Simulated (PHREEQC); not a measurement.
Part of a PHREEQC output (ion-association model, phreeqc.dat) (species under 1e-09 mol/kgw left out):

```
Initial solution 1.

-----------------------------Solution composition------------------------------

	Elements           Molality       Moles

	B                 3.100e-04   3.100e-04
	Cu(2)             1.400e-02   1.400e-02
	N(5)              1.500e-01   1.500e-01
	S(6)              1.400e-02   1.400e-02

----------------------------Description of solution----------------------------

                                       pH  =   0.972      Charge balance
                                       pe  =   4.000
    Specific Conductance (µS/cm,  90°C)  = 132309
                        Density (g/cm³)  =   0.97180
                               Volume (L)  =   1.04107
                        Activity of water  =   0.995
                 Ionic strength (mol/kgw)  =   1.789e-01
                       Mass of water (kg)  =   1.000e+00
                 Total alkalinity (eq/kg)  =  -1.500e-01
                       Temperature (°C)  =  90.00
                  Electrical balance (eq)  =  -2.075e-15
 Percent error, 100*(Cat-|An|)/(Cat+|An|)  =  -0.00
                               Iterations  =  10
                                  Total H  = 1.111634e+02
                                  Total O  = 5.601315e+01

----------------------------Distribution of species----------------------------

                                               Log       Log       Log    mole V
   Species          Molality    Activity  Molality  Activity     Gamma  cm³/mol

   H+              1.368e-01   1.067e-01    -0.864    -0.972    -0.108      0.00
   H2O             5.551e+01   9.946e-01     1.744    -0.002     0.000     18.66
B             3.100e-04
   H3BO3           3.100e-04   3.230e-04    -3.509    -3.491     0.018     42.04
Cu(2)         1.400e-02
   Cu+2            1.381e-02   4.063e-03    -1.860    -2.391    -0.531    -27.41
   CuSO4           1.921e-04   2.001e-04    -3.717    -3.699     0.018     17.28
N(5)          1.500e-01
   NO3-            1.500e-01   1.007e-01    -0.824    -0.997    -0.173     32.84
S(6)          1.400e-02
   HSO4-           1.317e-02   9.485e-03    -1.880    -2.023    -0.143     41.72
   SO4-2           6.388e-04   1.669e-04    -3.195    -3.778    -0.583     16.81
   CuSO4           1.921e-04   2.001e-04    -3.717    -3.699     0.018     17.28

------------------------------Saturation indices-------------------------------

  Phase               SI** log IAP   log K(363 K,   1 atm)

  H2(g)           -10.21    -13.32   -3.12  H2
  H2O(g)           -0.17     -0.00    0.16  H2O
  O2(g)           -45.40    -48.51   -3.11  O2

**For a gas, SI = log10(fugacity). Fugacity = pressure * phi / 1 atm.
  For ideal gases, phi = 1.
```

What share of the S does its main species hold, and what mean charge does dissolved S carry?

HSO4- holds 94 % of the S; over all its species the charge per S is -1.03.

No solid was allowed to form. Species that the database lacks are ignored. Away from 25 °C the constants follow the database's enthalpies or fits; those with neither stay at their 25 °C values. Rows of some solids may be left out of the saturation table. The pe isn't typed and stays at its default of 4, so the indices of metals, sulfur and redox gases mean little. Solids whose constants lack an enthalpy keep their 25 °C log K in the table.
